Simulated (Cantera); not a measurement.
An adiabatic, constant-volume homogeneous reactor starts with C2H4 : O2 : N2 = 1 : 1.58 : 14.1 (molar parts), equivalence ratio 1.9, at 1725 K and 0.430 bar. Integrator tolerance rtol = 1e-08.

Model: GRI-Mech 3.0 (53 species, 325 reactions), integrated in Cantera. GRI-Mech 3.0 was tuned for natural gas; its chemistry of ethylene as a main component is partial and can be far from experiment.

Problem. What does this change do: 0.88 parts CO2 added?

Solution. 
```
quantity                                                              before                                      after
---------------------------------  -----------------------------------------  -----------------------------------------
time of steepest temperature rise                                    52.3 µs                                    54.9 µs
temperature at 0.100 s                                                2680 K                                     2604 K
equilibrium temperature                                               2680 K                                     2604 K
x(C2H4) at 0.100 s                     <1e-12 (gas-phase equilibrium <1e-12)      <1e-12 (gas-phase equilibrium <1e-12)
x(O2) at 0.100 s                   0.000180 (gas-phase equilibrium 0.000180)  0.000506 (gas-phase equilibrium 0.000506)
x(CH4) at 0.100 s                      <1e-12 (gas-phase equilibrium <1e-12)      <1e-12 (gas-phase equilibrium <1e-12)
x(HO2) at 0.100 s                    6.95e-8 (gas-phase equilibrium 6.95e-8)    1.49e-7 (gas-phase equilibrium 1.49e-7)
x(OH) at 0.100 s                     0.00308 (gas-phase equilibrium 0.00308)    0.00386 (gas-phase equilibrium 0.00386)
```
